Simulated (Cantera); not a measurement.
# Counterflow diffusion flame

A counterflow diffusion flame at 1.80 bar, nozzles 20 mm apart: fuel side 100 % C2H4 at 475 K, oxidiser side 19.0 % O2, 81.0 % N2 at 450 K, fuel mass flux 1.1 times the oxidiser's; mixture-averaged transport, no radiation.

Detailed kinetics in Cantera: GRI-Mech 3.0 (53 species, 325 reactions). GRI-Mech 3.0 was tuned for natural gas; its chemistry of ethylene as a main component is partial and can be far from experiment. GRI-Mech 3.0 has no aromatics or soot, which form on the fuel side of real flames. The maximum strain rate includes the flame's own expansion and is several times the mean.

| oxidiser flux (kg/m²/s) | max strain (1/s) | mean strain (1/s) | T max (K) | peak x OH | peak x H | peak x NO | peak x CO | peak x C2H2 |
|---|---|---|---|---|---|---|---|---|
| 0.45 | 210 | 35.6 | 2172 | 0.00639 | 0.00316 | 0.000363 | 0.0770 | 0.0778 |
| 0.66 | 299 | 52.2 | 2155 | 0.00650 | 0.00345 | 0.000350 | 0.0761 | 0.0768 |
| 0.97 | 429 | 76.8 | 2137 | 0.00656 | 0.00374 | 0.000333 | 0.0754 | 0.0757 |
| 1.4 | 604 | 111 | 2120 | 0.00660 | 0.00404 | 0.000314 | 0.0750 | 0.0748 |
| 2.1 | 883 | 166 | 2098 | 0.00658 | 0.00438 | 0.000287 | 0.0747 | 0.0734 |
| 3.1 | 1270 | 245 | 2074 | 0.00647 | 0.00468 | 0.000256 | 0.0747 | 0.0716 |
| 4.5 | 1780 | 356 | 2046 | 0.00627 | 0.00493 | 0.000220 | 0.0751 | 0.0696 |
| 6.6 | 2530 | 522 | 2014 | 0.00595 | 0.00513 | 0.000179 | 0.0763 | 0.0667 |
x: mole fraction; the columns are a selection and need not sum to one.
